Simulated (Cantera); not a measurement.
Cantera run:

```python
import numpy as np
import cantera as ct

gas_names = """
    BOCL CL B2O3 O3
""".split()
cond_names = """
    B(b) B(L) B2O3(L)
""".split()


def load(file, names, dense=False):
    # The tables refer to 1 bar. Condensed volumes are neglected.
    table = {s.name: s for s in ct.Species.list_from_file(file)}
    out = []
    for n in names:
        d = dict(table[n].input_data)
        d["thermo"] = dict(d["thermo"], **{"reference-pressure": 1e5})
        if dense:
            d["equation-of-state"] = {"model": "constant-volume", "density": "1e6 g/cm^3"}
        out.append(ct.Species.from_dict(d))
    return out


species = {s.name: s for s in load("nasa_gas.yaml", gas_names) + load("nasa_condensed.yaml", cond_names)}
# Each term lists the table entries of one substance; the one whose range holds T is used.
reactions = {
    '3 BOCl(g) = 3 Cl(g) + B2O3(g) + B':
        [(-3, ['BOCL']), (3, ['CL']), (1, ['B2O3']), (1, ['B(b)', 'B(L)'])],
    '6 BOCl(g) + O3(g) = 3 B2O3 + 6 Cl(g)':
        [(-6, ['BOCL']), (-1, ['O3']), (3, ['B2O3(L)']), (6, ['CL'])],
}


def pick(names, T):
    return next(species[n] for n in names if species[n].thermo.min_temp <= T <= species[n].thermo.max_temp)


results = []
for label, terms in reactions.items():
    print(label)
    print("     T/K   dH/kJ  dS/(J/K)   dG/kJ   log10 K")
    for T in [998, 1148, 1298, 1448, 1598, 1748, 1898]:
        used = [(nu, pick(names, T)) for nu, names in terms]
        dH = sum(nu * s.thermo.h(T) for nu, s in used) / 1e6
        dS = sum(nu * s.thermo.s(T) for nu, s in used) / 1e3
        dG = dH - T * dS / 1e3
        logK = -dG * 1e6 / (ct.gas_constant * T * np.log(10))
        results.append((label, T, dH, dS, dG, logK, [s.name for _, s in used]))
        print(f"{T:8g} {dH:8.1f} {dS:8.1f} {dG:8.1f} {logK:8.2f}")
```

Result:

```
3 BOCl(g) = 3 Cl(g) + B2O3(g) + B
     T/K   dH/kJ  dS/(J/K)   dG/kJ   log10 K
     998    486.4     88.7    397.8   -20.82
    1148    488.5     90.7    384.4   -17.49
    1298    490.7     92.5    370.6   -14.91
    1448    492.8     94.1    356.6   -12.86
    1598    495.0     95.5    342.4   -11.19
    1748    497.2     96.8    328.0    -9.80
    1898    499.4     98.0    313.4    -8.62
6 BOCl(g) + O3(g) = 3 B2O3 + 6 Cl(g)
     T/K   dH/kJ  dS/(J/K)   dG/kJ   log10 K
     998  -1203.7   -330.4   -874.0    45.74
    1148  -1186.1   -313.9   -825.7    37.57
    1298  -1169.3   -300.1   -779.7    31.38
    1448  -1153.4   -288.5   -735.6    26.53
    1598  -1138.4   -278.7   -693.1    22.65
    1748  -1124.2   -270.2   -651.9    19.48
    1898  -1110.9   -262.9   -611.9    16.84
```

Cantera with NASA thermochemical tables; ideal gases at 1 bar, condensed phases pure. The tables' values for BOCl are old estimates. Condensed species are held in their standard states even where they would react or evaporate.
